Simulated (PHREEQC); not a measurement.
Part of a PHREEQC output (ion-association model, phreeqc.dat) (species under 1e-09 mol/kgw left out):

```
Initial solution 1.

-----------------------------Solution composition------------------------------

	Elements           Molality       Moles

	Br                7.300e-03   7.300e-03
	Mn(2)             6.200e-03   6.200e-03
	S(6)              6.200e-03   6.200e-03

----------------------------Description of solution----------------------------

                                       pH  =   2.337      Charge balance
                                       pe  =   4.000
    Specific Conductance (µS/cm,  64°C)  = 6063
                        Density (g/cm³)  =   0.98236
                               Volume (L)  =   1.01952
                        Activity of water  =   1.000
                 Ionic strength (mol/kgw)  =   2.247e-02
                       Mass of water (kg)  =   1.000e+00
                 Total alkalinity (eq/kg)  =  -7.300e-03
                       Temperature (°C)  =  64.00
                  Electrical balance (eq)  =   9.344e-13
 Percent error, 100*(Cat-|An|)/(Cat+|An|)  =   0.00
                               Iterations  =   9
                                  Total H  = 1.110197e+02
                                  Total O  = 5.553102e+01

----------------------------Distribution of species----------------------------

                                               Log       Log       Log    mole V
   Species          Molality    Activity  Molality  Activity     Gamma  cm³/mol

   H+              5.241e-03   4.598e-03    -2.281    -2.337    -0.057      0.00
   H2O             5.551e+01   9.996e-01     1.744    -0.000     0.000     18.36
Br            7.300e-03
   Br-             7.300e-03   6.189e-03    -2.137    -2.208    -0.072     25.18
Mn(2)         6.200e-03
   Mn+2            4.821e-03   2.688e-03    -2.317    -2.571    -0.254    -19.60
   MnSO4           1.379e-03   1.386e-03    -2.861    -2.858     0.002     11.48
S(6)          6.200e-03
   SO4-2           2.762e-03   1.501e-03    -2.559    -2.823    -0.265     16.53
   HSO4-           2.059e-03   1.760e-03    -2.686    -2.754    -0.068     41.55
   MnSO4           1.379e-03   1.386e-03    -2.861    -2.858     0.002     11.48

------------------------------Saturation indices-------------------------------

  Phase               SI** log IAP   log K(337 K,   1 atm)

  H2(g)           -12.84    -15.97   -3.14  H2
  H2O(g)           -0.63     -0.00    0.63  H2O
  Hausmannite     -33.51     18.99   52.50  Mn3O4
  Manganite       -16.90      8.44   25.34  MnOOH
  O2(g)           -46.23    -49.30   -3.08  O2
  Pyrochroite     -13.10      2.10   15.20  Mn(OH)2
  Pyrolusite      -21.08     14.78   35.86  MnO2:H2O

**For a gas, SI = log10(fugacity). Fugacity = pressure * phi / 1 atm.
  For ideal gases, phi = 1.
```

What share of the S does its main species hold, and what mean charge does dissolved S carry?

SO4-2 holds 45 % of the S; over all its species the charge per S is -1.22.

This is a speciation only: nothing precipitates in the calculation. Away from 25 °C the constants follow the database's enthalpies or fits; those with neither stay at their 25 °C values. Rows of some solids may be left out of the saturation table. The pe isn't typed and stays at its default of 4, so the indices of metals, sulfur and redox gases mean little. Solids whose constants lack an enthalpy keep their 25 °C log K in the table.
